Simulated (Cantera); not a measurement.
A perfectly stirred reactor is fed with C2H4 : O2 : N2 = 1 : 5 : 45.5 (molar parts), equivalence ratio 0.60, at 5.70 bar; it is adiabatic with a 700 K inlet, and is followed from long to short residence time, starting on the burning branch (τ in s: 0.07, 0.038, 0.021, 0.011, 0.0063, 0.0034, 0.0019, 0.001, 0.00056, 0.00031, 0.00017, 9.3e-05).

Model: GRI-Mech 3.0 (53 species, 325 reactions), integrated in Cantera. GRI-Mech 3.0 was tuned for natural gas; its chemistry of ethylene as a main component is partial and can be far from experiment.

Predict: blow-out, bracketed by the residence times tried; x(C2H4) at τ = 70.0 ms; x(O2) at τ = 70.0 ms; x(CO) at τ = 70.0 ms; x(NO2) at τ = 70.0 ms; x(C2H2) at τ = 70.0 ms; x(C2H4) at τ = 1.90 ms; x(O2) at τ = 1.90 ms; x(CO) at τ = 1.90 ms; x(NO2) at τ = 1.90 ms; x(C2H2) at τ = 1.90 ms.


```
Item                                                                           Value
------------------------------------------------  ----------------------------------
blow-out, bracketed by the residence times tried  burning at 1.90 ms, out at 1.00 ms
x(C2H4) at τ = 70.0 ms                                                       1.36e-5
x(O2) at τ = 70.0 ms                                                          0.0390
x(CO) at τ = 70.0 ms                                                        0.000353
x(NO2) at τ = 70.0 ms                                                        9.26e-8
x(C2H2) at τ = 70.0 ms                                                       2.61e-6
x(C2H4) at τ = 1.90 ms                                                      0.000159
x(O2) at τ = 1.90 ms                                                          0.0422
x(CO) at τ = 1.90 ms                                                         0.00556
x(NO2) at τ = 1.90 ms                                                        1.53e-8
x(C2H2) at τ = 1.90 ms                                                       7.54e-6
```
